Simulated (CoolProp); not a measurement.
A single-stage vapour-compression cycle with the fluid: evaporating at 307.15 K (dew point), condensing at 339.15 K (bubble point), superheat 0 K, subcooling 5 K, compressor efficiency 0.6, no pressure losses. The same conditions are run with several fluids, on thermodynamics alone (safety and materials aside).

Values from CoolProp's reference Helmholtz-energy equation of state of each fluid (vinyl chloride: Thol 2022; methanol: de Reuck 1993; R134a: Tillner-Roth 1994; R1234ze(Z): Akasaka 2019; 1-butene: Lemmon 2005; R1234ze(E): Thol 2016).

```json
[
 {"fluid": "vinyl chloride", "cooling COP": "5.22", "pressure ratio": "2.24", "discharge temperature (K)": "369.4", "refrigerating effect (kJ/kg)": "___", "volumetric capacity (kJ/m³)": "3740"},
 {"fluid": "methanol", "cooling COP": "5.39", "pressure ratio": "4.03", "discharge temperature (K)": "426.3", "refrigerating effect (kJ/kg)": "1080", "volumetric capacity (kJ/m³)": "373"},
 {"fluid": "R134a", "cooling COP": "___", "pressure ratio": "2.24", "discharge temperature (K)": "350.5", "refrigerating effect (kJ/kg)": "128", "volumetric capacity (kJ/m³)": "___"},
 {"fluid": "R1234ze(Z)", "cooling COP": "5.16", "pressure ratio": "___", "discharge temperature (K)": "___", "refrigerating effect (kJ/kg)": "164", "volumetric capacity (kJ/m³)": "1930"},
 {"fluid": "1-butene", "cooling COP": "5.09", "pressure ratio": "2.27", "discharge temperature (K)": "348.4", "refrigerating effect (kJ/kg)": "284", "volumetric capacity (kJ/m³)": "2700"},
 {"fluid": "R1234ze(E)", "cooling COP": "4.77", "pressure ratio": "2.27", "discharge temperature (K)": "346.0", "refrigerating effect (kJ/kg)": "120", "volumetric capacity (kJ/m³)": "4110"}
]
```

**Question.** Some entries are withheld; supply them.

**Answer.** 
- vinyl chloride, refrigerating effect (kJ/kg): 271
- R134a, cooling COP: 4.73
- R134a, volumetric capacity (kJ/m³): 5390
- R1234ze(Z), pressure ratio: 2.53
- R1234ze(Z), discharge temperature (K): 350.1
